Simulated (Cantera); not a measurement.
# Aluminium nitride and oxide growth: Al + O₂ + H₂

Charge: 1 mol Al, 0.7 mol O₂, a varied amount of H₂, at 100000 Pa.

Equilibrium computed with Cantera from the NASA thermochemical tables; the gas is ideal and each condensed phase is pure. Candidate condensed phases: Al, Al₂O₃, H₂O; 19 gas species. Mutual solubility and eutectic melting of coexisting phases are not modelled. The numbers say what is thermodynamically allowed, not how fast it happens.

Task: Map the stable condensed phases over T = 1273, 1373, 1473, 1573, 1673, 1773, 1873, 1973, 2073, 2173, 2273 K and n(H₂) in mol = 120, 150, 180, 210, 250, 300, 360, 430, 520, 620.

Result: 
```
T in K \ n(H₂) in mol
         120 150 180 210 250 300 360 430 520 620
   2273    A   A   A   A   A   A   A   A   A   A
   2173    A   A   A   A   A   A   A   A   A   A
   2073    A   A   A   A   A   A   A   A   A   A
   1973    A   A   A   A   A   A   A   A   A   A
   1873    A   A   A   A   A   A   A   A   A   A
   1773    A   A   A   A   A   A   A   A   A   A
   1673    B   A   A   A   A   A   A   A   A   A
   1573    B   B   B   B   B   B   B   B   A   A
   1473    B   B   B   B   B   B   B   B   B   B
   1373    B   B   B   B   B   B   B   B   B   B
   1273    B   B   B   B   B   B   B   B   B   B
```
A: Al₂O₃; B: Al + Al₂O₃.
